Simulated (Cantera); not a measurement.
An isothermal, constant-pressure homogeneous reactor starts with C2H6 : O2 : N2 = 0.025 : 0.032 : 1 (molar parts), at 1398 K and 990000 Pa.

Detailed kinetics in Cantera: GRI-Mech 3.0 (53 species, 325 reactions). The temperature is held fixed by assumption; the heat of reaction is taken as removed at once.

One state of this run: x C2H6 = 4.24e-5; x O2 = 0.000524; x NO = 4.07e-9; x CH4 = 0.00542; x CO2 = 0.00183; x CH3 = 8.47e-6. x: mole fraction; the columns are a selection and need not sum to one.

Task: Which value of t (s) does it belong to?
A. 0.00344
B. 0.118
C. 0.486
D. 0.240

Result: A, 0.00344
